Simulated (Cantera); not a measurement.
Source: NASA polynomial tables (part measured, part estimated), evaluated in Cantera. Values are per mole of reaction as written; species without (g) are pure solids or liquids, kept so even where they would boil at 1 bar. NbO: taken at fixed stoichiometry.

NbO2 + NO(g) ⇌ NbO + NO2(g)

```tsv
T (K)	ΔH° (kJ)	ΔS° (J/K)	ΔG° (kJ)	log10 K
300	318.2	20.9	311.9	-54.31
523	316.1	15.6	307.9	-30.75
573	315.7	14.8	307.2	-28.00
623	315.2	14.1	306.4	-25.69
673	?	?	?	?
723	?	?	?	?
773	313.7	12.0	304.5	-20.57
823	313.1	11.2	303.9	-19.29
873	312.4	10.4	303.4	-18.15
```

Question: Complete the blanks.

Answer: 
- 673, ΔH° (kJ): 314.8
- 673, ΔS° (J/K): 13.4
- 673, ΔG° (kJ): 305.7
- 673, log10 K: -23.73
- 723, ΔH° (kJ): 314.3
- 723, ΔS° (J/K): 12.7
- 723, ΔG° (kJ): 305.1
- 723, log10 K: -22.04
